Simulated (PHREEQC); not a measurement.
Make-up at 25 °C: 0.0075 mol NH4HF2, 0.0031 mol H2SiF6 and 0.019 mol H3BO3 per kg of water. It is in equilibrium with CO2 at log p = -3.4 (atm). Otherwise closed; pH follows from the charge balance.

Computed with PHREEQC (ion-association model, phreeqc.dat).

Question: Give the saturation index SI = log(IAP/K) of Quartz (SiO2), SiO2(a) (SiO2), Chalcedony (SiO2), before anything precipitates. Which could form?

Answer: Quartz +0.97; SiO2(a) -0.30; Chalcedony +0.54. Supersaturated: Quartz, Chalcedony. (pH 2.66.)

SiF6-2 is the database's only silicon fluoride. Real BF4- forms and hydrolyses slowly; the run takes it at equilibrium.
